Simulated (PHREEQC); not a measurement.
PHREEQC input (Pitzer model, pitzer.dat):

```
SOLUTION 1
  temp 25
  units mol/kgw
  pH 7 charge
  Cl 5.544
  Mg 1.5
  Mn 1.2
  Li 0.144
END
```

Output (species under 1e-12 mol/kgw left out):

```
Initial solution 1.

-----------------------------Solution composition------------------------------

	Elements           Molality       Moles

	Cl                5.544e+00   5.544e+00
	Li                1.440e-01   1.440e-01
	Mg                1.500e+00   1.500e+00
	Mn                1.200e+00   1.200e+00

----------------------------Description of solution----------------------------

                                       pH  =   4.930      Charge balance
                                       pe  =   4.000
    Specific Conductance (µS/cm,  25°C)  = 132934
                        Density (g/cm³)  =   1.20978
                               Volume (L)  =   1.07452
                        Activity of water  =   0.775
                 Ionic strength (mol/kgw)  =   8.244e+00
                       Mass of water (kg)  =   1.000e+00
                 Total alkalinity (eq/kg)  =   4.167e-15
                       Temperature (°C)  =  25.00
                  Electrical balance (eq)  =   8.002e-13
 Percent error, 100*(Cat-|An|)/(Cat+|An|)  =   0.00
                               Iterations  =  11
                         Gamma iterations  =   5
                      Osmotic coefficient  =   1.68960
                         Density of water  =   0.99704
                                  Total H  = 1.110124e+02
                                  Total O  = 5.550622e+01

----------------------------Distribution of species----------------------------

                                                    MacInnes  MacInnes
                                MacInnes       Log       Log       Log    mole V
   Species          Molality    Activity  Molality  Activity     Gamma  cm³/mol

   H+              1.544e-06   1.176e-05    -5.811    -4.930     0.882      0.00
   OH-             1.800e-08   6.668e-10    -7.745    -9.176    -1.431      7.56
   H2O             5.551e+01   7.747e-01     1.744    -0.111     0.000     18.07
Cl            5.544e+00
   Cl-             5.544e+00   3.709e+00     0.744     0.569    -0.175     20.39
Li            1.440e-01
   Li+             1.440e-01   7.165e-01    -0.842    -0.145     0.697      0.23
Mg            1.500e+00
   Mg+2            1.500e+00   1.285e+01     0.176     1.109     0.933    -16.81
   MgOH+           1.526e-06   1.314e-06    -5.817    -5.882    -0.065     (0)
Mn            1.200e+00
   Mn+2            1.200e+00   4.111e+00     0.079     0.614     0.535    -13.62

------------------------------Saturation indices-------------------------------

  Phase               SI** log IAP   log K(298 K,   1 atm)

  Bischofite       -3.01      1.58    4.59  MgCl2:6H2O
  Brucite          -6.36    -17.24  -10.88  Mg(OH)2
  H2O(g)           -1.61     -0.11    1.50  H2O
  MgCl2_2H2O      -12.53      2.03   14.56  MgCl2:2H2O
  MgCl2_4H2O       -5.17      1.80    6.98  MgCl2:4H2O

**For a gas, SI = log10(fugacity). Fugacity = pressure * phi / 1 atm.
  For ideal gases, phi = 1.
```

This is a speciation only: nothing precipitates in the calculation. In brines, pH and single-ion activities rest on the MacInnes convention. Rows of some solids may be left out of the saturation table. The pe isn't typed and stays at its default of 4, so the indices of metals, sulfur and redox gases mean little.
